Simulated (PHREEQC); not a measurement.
PHREEQC input (ion-association model, phreeqc.dat):

```
SOLUTION 1
  temp 25
  units mmol/kgw
  pH 7 charge
  N(-3) 34
  Si 0.00175
END
```

Output (species under 1e-12 mol/kgw left out):

```
Initial solution 1.

-----------------------------Solution composition------------------------------

	Elements           Molality       Moles

	N(-3)             3.400e-02   3.400e-02
	Si                1.750e-06   1.750e-06

----------------------------Description of solution----------------------------

                                       pH  =  10.880      Charge balance
                                       pe  =   4.000
    Specific Conductance (µS/cm,  25°C)  = 211
                        Density (g/cm³)  =   0.99682
                               Volume (L)  =   1.00379
                        Activity of water  =   0.999
                 Ionic strength (mol/kgw)  =   7.938e-04
                       Mass of water (kg)  =   1.000e+00
                 Total alkalinity (eq/kg)  =   3.400e-02
                       Temperature (°C)  =  25.00
                  Electrical balance (eq)  =   3.688e-13
 Percent error, 100*(Cat-|An|)/(Cat+|An|)  =   0.00
                               Iterations  =   8
                                  Total H  = 1.111160e+02
                                  Total O  = 5.550702e+01

----------------------------Distribution of species----------------------------

                                               Log       Log       Log    mole V
   Species          Molality    Activity  Molality  Activity     Gamma  cm³/mol

   OH-             7.921e-04   7.671e-04    -3.101    -3.115    -0.014     -4.11
   H+              1.360e-11   1.319e-11   -10.867   -10.880    -0.013      0.00
   H2O             5.551e+01   9.994e-01     1.744    -0.000     0.000     18.07
N(-3)         3.400e-02
   NH3             3.321e-02   3.321e-02    -1.479    -1.479     0.000     24.42
   NH4+            7.937e-04   7.685e-04    -3.100    -3.114    -0.014     17.96
Si            1.750e-06
   H3SiO4-         1.602e-06   1.552e-06    -5.795    -5.809    -0.014     27.97
   H4SiO4          1.388e-07   1.388e-07    -6.858    -6.858     0.000     52.08
   H2SiO4-2        9.081e-09   8.006e-09    -8.042    -8.097    -0.055     (0)

------------------------------Saturation indices-------------------------------

  Phase               SI** log IAP   log K(298 K,   1 atm)

  Chalcedony       -3.31     -6.86   -3.55  SiO2
  H2(g)           -29.81    -32.91   -3.10  H2
  H2O(g)           -1.50     -0.00    1.50  H2O
  NH3(g)           -3.27     -1.48    1.80  NH3
  O2(g)           -23.67    -26.56   -2.89  O2
  Quartz           -2.88     -6.86   -3.98  SiO2
  SiO2(a)          -4.15     -6.86   -2.71  SiO2

**For a gas, SI = log10(fugacity). Fugacity = pressure * phi / 1 atm.
  For ideal gases, phi = 1.
```

No solid was allowed to form. Rows of some solids may be left out of the saturation table. The pe isn't typed and stays at its default of 4, so the indices of metals, sulfur and redox gases mean little.
